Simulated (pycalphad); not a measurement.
CALPHAD calculation (pycalphad, COST 507 light-alloy database (1999)), 1 atm. The data set is of 1999 and partly superseded. Amounts are mole fractions of atoms. Diffusion is slow at the low end, where real alloys seldom reach equilibrium.

Question: Give the equilibrium state of Cu-30.31Si (wt.%) at 510 K.

Answer: 
```
T = 510.00 K, P = 101325 Pa, N = 1 mol of atoms
G = -15628 J/mol, H = 6602 J/mol, S = 43.59 J/(mol K)  (SER reference)
chemical potentials (J/mol): Cu -20264, Si -10918
phase             fraction      x(Cu)      x(Si)
CU19SI6_ETA         0.6632     0.7600     0.2400
DIAMOND_A4          0.3368       none     1.0000
```

Question: Give the equilibrium state of Cu-30.31Si (wt.%) at 1190 K.

Answer: 
```
T = 1190.00 K, P = 101325 Pa, N = 1 mol of atoms
G = -54645 J/mol, H = 34452 J/mol, S = 74.87 J/(mol K)  (SER reference)
chemical potentials (J/mol): Cu -69229, Si -39826
phase             fraction      x(Cu)      x(Si)
LIQUID              0.7979     0.6317     0.3683
DIAMOND_A4          0.2021       none     1.0000
```

Database names, with the compositions (at.%) that they take in these runs: CU19SI6_ETA: Cu 76 Si 24. DIAMOND_A4 is diamond (Si). An entry "none" or "no" means that the model of the phase leaves that element out.
